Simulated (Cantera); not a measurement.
**Adiabatic ignition**

An adiabatic, constant-pressure homogeneous reactor starts with CH₄ : O₂ : N₂ = 1 : 1.18 : 5.41 (molar parts), equivalence ratio 1.7, at 1450 K and 0.878 atm.

Computed with Cantera and GRI-Mech 3.0 (53 species, 325 reactions).

```csv
t (s),T (K),x CH₄,x O₂,x CH₂O,x H₂O₂,x C₂H₄,x C₂H,x CO₂
2.00e-6,1450,0.132,0.155,4.14e-10,4.27e-10,<1e-12,<1e-12,<1e-12
5.59e-6,1450,0.132,0.155,3.63e-9,2.97e-9,<1e-12,<1e-12,<1e-12
1.56e-5,1450,0.132,0.155,3.11e-8,1.73e-8,1.45e-11,<1e-12,1.46e-12
4.37e-5,1450,0.132,0.155,2.84e-7,7.06e-8,4.69e-10,<1e-12,3.15e-11
0.000122,1450,0.132,0.155,3.11e-6,1.79e-7,1.85e-8,<1e-12,1.01e-9
0.000342,1450,0.132,0.155,3.72e-5,2.18e-7,9.03e-7,<1e-12,4.12e-8
0.000956,1452,0.131,0.155,0.000306,4.44e-7,2.29e-5,<1e-12,9.66e-7
0.00267,1492,0.121,0.148,0.00227,4.22e-6,0.000747,9.76e-12,5.12e-5
0.00748,2516,1.43e-12,9.54e-5,3.26e-9,9.11e-9,<1e-12,<1e-12,0.0220
0.0209,2515,1.45e-12,9.43e-5,3.27e-9,9.03e-9,<1e-12,<1e-12,0.0219
0.0585,2515,1.45e-12,9.41e-5,3.27e-9,9.02e-9,<1e-12,<1e-12,0.0219
0.164,2515,1.45e-12,9.41e-5,3.27e-9,9.02e-9,<1e-12,<1e-12,0.0219
0.457,2515,1.45e-12,9.41e-5,3.27e-9,9.02e-9,<1e-12,<1e-12,0.0219
1.28,2515,1.45e-12,9.41e-5,3.27e-9,9.02e-9,<1e-12,<1e-12,0.0219
3.58,2515,1.45e-12,9.41e-5,3.27e-9,9.02e-9,<1e-12,<1e-12,0.0219
10.0,2515,1.45e-12,9.41e-5,3.27e-9,9.02e-9,<1e-12,<1e-12,0.0219
```
x: mole fraction; the columns are a selection and need not sum to one.

```
Quantity                                                              Result
---------------------------------  -----------------------------------------
time of steepest temperature rise                                    3.31 ms
temperature at 10.0 s                                                 2515 K
equilibrium temperature                                               2515 K
x(CH₄) at 10.0 s                   1.45e-12 (gas-phase equilibrium 1.64e-12)
x(O₂) at 10.0 s                      9.41e-5 (gas-phase equilibrium 9.41e-5)
x(CH₂O) at 10.0 s                    3.27e-9 (gas-phase equilibrium 3.27e-9)
```
